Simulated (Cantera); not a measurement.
Charge: 1 mol Si, a varied amount of HBr, equilibrated at 1002 °C and 0.00133 bar.

Cantera equilibrium calculation (NASA polynomials, part measured and part estimated; ideal gas, pure solids and liquids). Candidate condensed phases: Br2, Si; 19 gas species. The tables' values for SiBr3 are old estimates; treat these amounts as uncertain. Equilibrium is a limit: real reactors are often held back by kinetics, nucleation or transport.

x: gas mole fraction; n: condensed amount in mol.

```tsv
n(HBr) (mol)	x HBr	x H2	x SiBr2	x SiBr4	x SiBr3	x Br	n Si(s)
2	0.259	0.383	0.324	0.0199	0.0117	0.00230	0.305
2.5	0.259	0.383	0.324	0.0199	0.0117	0.00230	(withheld)
3.1	0.299	0.366	0.294	0.0253	0.0126	0.00273	0
3.9	0.411	0.317	0.214	0.0401	0.0135	0.00403	0
4.8	0.498	0.278	0.157	0.0492	0.0128	0.00521	0
6	0.578	0.239	0.110	0.0541	0.0113	0.00652	0
7.5	0.647	0.204	0.0761	0.0548	0.00945	0.00789	0
9.3	0.703	(withheld)	(withheld)	0.0525	0.00769	(withheld)	0
12	0.759	0.143	0.0335	0.0475	0.00584	0.0111	0
```

Task: What belongs in the gaps?

Result: 
- 2.5, n Si(s): 0.132
- 9.3, x H2: 0.174
- 9.3, x SiBr2: 0.0526
- 9.3, x Br: 0.00930
